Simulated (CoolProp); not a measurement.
The fluid at 564.79 K and 9.85 MPa is throttled through a valve to 0.435 MPa with no heat exchange. The same conditions are run with several fluids, on thermodynamics alone (safety and materials aside).

Computed with CoolProp (reference Helmholtz-energy equation of state of each fluid (toluene: Lemmon 2006; n-dodecane: Lemmon 2004; decamethyltetrasiloxane (MD2M): Thol 2017; m-xylene: Zhou 2012; p-xylene: Zhou 2012)).

```
fluid                           temperature change (K)                       final phase  final density (kg/m³)
------------------------------  ----------------------  --------------------------------  ---------------------
toluene                                         -120.3  two-phase, vapour fraction 0.934                   13.1
n-dodecane                                        -3.2  two-phase, vapour fraction 0.047                    239
decamethyltetrasiloxane (MD2M)                   -25.8  two-phase, vapour fraction 0.567                   65.2
m-xylene                                         -88.5  two-phase, vapour fraction 0.754                   17.4
p-xylene                                         -89.0  two-phase, vapour fraction 0.766                   17.3
```
